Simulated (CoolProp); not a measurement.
Vapour-liquid equilibrium of R134a (1) + CF3OCH3 (HFE-143m) (2) at 331.8 K; x and y are mole fractions of (1).

The numbers come from the multi-fluid Helmholtz-energy mixture model, Tillner-Roth 1994 and Akasaka 2012; pair parameters Bell 2016 in CoolProp.

Q: Give the bubble pressure and the first vapour's composition at x = 0.5, 0.65, 0.8. Is there an azeotrope?

A: x = 0.5: 15.25 bar, y = 0.527; x = 0.65: 15.59 bar, y = 0.671; x = 0.8: 15.91 bar, y = 0.813. No azeotrope shows between x = 0.05 and 0.95.

The pair parameters rest on a limited set of measurements; away from them the model extrapolates.
